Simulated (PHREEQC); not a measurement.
PHREEQC input (ion-association model, wateq4f.dat):

```
SOLUTION_MASTER_SPECIES
  An  An-  0  An  62.0  # stands for a non-complexing anion
SOLUTION_SPECIES
  An- = An-
    -log_k 0
    -gamma 3.0 0
PHASES
  Fix_H+
    H+ = H+
    -log_k 0
SOLUTION 1
  temp 25
  units mmol/kgw
  pH 7 charge
  Cl 0.046
  Cd 0.023
  Na 50
  An 50
END
SELECTED_OUTPUT 1
  -reset false
  -pH true
  -pe true
  -ionic_strength true
  -water true
  -totals Cd Cl Na
  -molalities Hfo_wOH Hfo_wOH2+ Hfo_wO- Hfo_sOH Hfo_sOH2+ Hfo_sO- Hfo_sOCd+ Hfo_wOCd+
  -saturation_indices Cd(OH)2 CdOHCl Halite
USER_PUNCH 1
  -headings sigma psi
  10 PUNCH EDL("sigma", "Hfo"), EDL("psi", "Hfo")
PRINT
  -reset false
USE solution 1
SURFACE 1
  Hfo_wOH 0.0058427 600 2.6
  Hfo_sOH 0.000146067
EQUILIBRIUM_PHASES 1
  Fix_H+ -4 HAn 10
    -force_equality true
  O2(g) -0.68 10
END
# ... the last block is repeated for the other 12 points of pH, with NaOH or the acid as the point needs
```

Selected output (columns that matter, 13 of 13 rows; pH added in front):

```
pH	mu	Cd	Cl	Na	m_Hfo_wOH	m_Hfo_wOH2+	m_Hfo_wO-	m_Hfo_sOH	m_Hfo_sOH2+	si_Cd(OH)2	si_CdOHCl	si_Halite	sigma	psi
4	0.052577	2.2982e-05	4.6e-05	0.05	0.0011638	0.0046723	6.6404e-06	2.909e-05	0.00011679	-10.639	-8.938	-7.3984	0.29581	0.15891
4.67	0.051873	2.27e-05	4.6e-05	0.05	0.0023012	0.0035069	3.4592e-05	5.7413e-05	8.7495e-05	-9.3031	-8.2712	-7.3975	0.22016	0.14416
5.33	0.051253	1.937e-05	4.6e-05	0.05	0.0033157	0.002423	0.00010394	8.0867e-05	5.9095e-05	-8.0505	-7.6782	-7.3966	0.14717	0.124
6	0.050745	6.5377e-06	4.6e-05	0.05	0.0039927	0.001625	0.00022474	8.8779e-05	3.6132e-05	-7.181	-7.4781	-7.3957	0.089554	0.099407
6.67	0.0504	6.0747e-07	4.6e-05	0.05	0.0043289	0.0011352	0.00037818	9.1958e-05	2.4114e-05	-6.8721	-7.8389	-7.3952	0.049204	0.071065
7.33	0.050182	3.9455e-08	4.6e-05	0.05	0.0044535	0.00086115	0.00052762	9.4181e-05	1.8211e-05	-6.7393	-8.3659	-7.3949	0.022487	0.039849
8	0.050025	2.2549e-09	4.6e-05	0.05	0.0044845	0.00069198	0.00066578	9.4809e-05	1.4629e-05	-6.6435	-8.94	-7.3947	0.003077	0.0060115
8.67	0.050174	1.3033e-10	4.6e-05	0.050296	0.0044653	0.00055733	0.00081958	9.4402e-05	1.1783e-05	-6.5495	-9.5161	-7.3923	-0.015142	-0.028174
9.33	0.050383	9.0395e-12	4.5999e-05	0.050695	0.0043746	0.00041754	0.00105	9.2485e-05	8.8273e-06	-6.4241	-10.051	-7.3892	-0.038525	-0.060325
10	0.050765	9.7361e-13	4.5999e-05	0.051362	0.0041177	0.00026642	0.001458	8.7054e-05	5.6325e-06	-6.229	-10.526	-7.384	-0.07384	-0.089971
10.67	0.051638	3.9893e-13	4.5998e-05	0.052655	0.0035584	0.000135	0.0021486	7.5228e-05	2.8541e-06	-5.9338	-10.901	-7.3743	-0.12577	-0.11589
11.33	0.054277	7.1949e-13	4.5997e-05	0.05586	0.0026196	4.9548e-05	0.0031728	5.5381e-05	1.0475e-06	-5.4985	-11.128	-7.352	-0.19586	-0.13705
12	0.064902	3.8446e-12	4.5996e-05	0.067172	0.0013541	9.3792e-06	0.0044783	2.8627e-05	1.9829e-07	-4.776	-11.082	-7.2841	-0.28087	-0.15088
```
